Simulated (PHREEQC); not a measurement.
Part of a PHREEQC output (ion-association model, phreeqc.dat) (species under 1e-09 mol/kgw left out):

```
Initial solution 1.

-----------------------------Solution composition------------------------------

	Elements           Molality       Moles

	Cl                4.400e-04   4.400e-04
	Na                4.200e-03   4.200e-03
	S(-2)             4.200e-03   4.200e-03

----------------------------Description of solution----------------------------

                                       pH  =   7.722      Charge balance
                                       pe  =   4.000
    Specific Conductance (µS/cm,  35°C)  = 574
                        Density (g/cm³)  =   0.99418
                               Volume (L)  =   1.00611
                        Activity of water  =   1.000
                 Ionic strength (mol/kgw)  =   4.200e-03
                       Mass of water (kg)  =   1.000e+00
                 Total alkalinity (eq/kg)  =   3.760e-03
                       Temperature (°C)  =  35.00
                  Electrical balance (eq)  =  -7.993e-16
 Percent error, 100*(Cat-|An|)/(Cat+|An|)  =  -0.00
                               Iterations  =   5
                                  Total H  = 1.110171e+02
                                  Total O  = 5.550622e+01

----------------------------Distribution of species----------------------------

                                               Log       Log       Log    mole V
   Species          Molality    Activity  Molality  Activity     Gamma  cm³/mol

   OH-             1.185e-06   1.102e-06    -5.926    -5.958    -0.031     -3.81
   H+              2.024e-08   1.897e-08    -7.694    -7.722    -0.028      0.00
   H2O             5.551e+01   9.998e-01     1.744    -0.000     0.000     18.12
Cl            4.400e-04
   Cl-             4.400e-04   4.095e-04    -3.357    -3.388    -0.031     18.29
Na            4.200e-03
   Na+             4.200e-03   3.914e-03    -2.377    -2.407    -0.031     -0.97
S(-2)         4.200e-03
   HS-             3.759e-03   3.497e-03    -2.425    -2.456    -0.031     20.98
   H2S             4.412e-04   4.416e-04    -3.355    -3.355     0.000     37.20
   S-2             5.717e-08   4.321e-08    -7.243    -7.364    -0.122     (0)

------------------------------Saturation indices-------------------------------

  Phase               SI** log IAP   log K(308 K,   1 atm)

  H2(g)           -23.52    -26.64   -3.12  H2
  H2O(g)           -1.26     -0.00    1.26  H2O
  H2S(g)           -2.21    -10.18   -7.97  H2S
  Halite           -7.37     -5.80    1.58  NaCl
  O2(g)           -33.03    -35.99   -2.96  O2
  Sulfur           15.43     20.09    4.66  S

**For a gas, SI = log10(fugacity). Fugacity = pressure * phi / 1 atm.
  For ideal gases, phi = 1.
```

Q: What share of the S does its main species hold, and what mean charge does dissolved S carry?

A: HS- holds 89 % of the S; over all its species the charge per S is -0.89.

This is a speciation only: nothing precipitates in the calculation. Complexes and solids missing from the database can't appear. Rows of some solids may be left out of the saturation table. The pe isn't typed and stays at its default of 4, so the indices of metals, sulfur and redox gases mean little. Solids whose constants lack an enthalpy keep their 25 °C log K in the table.
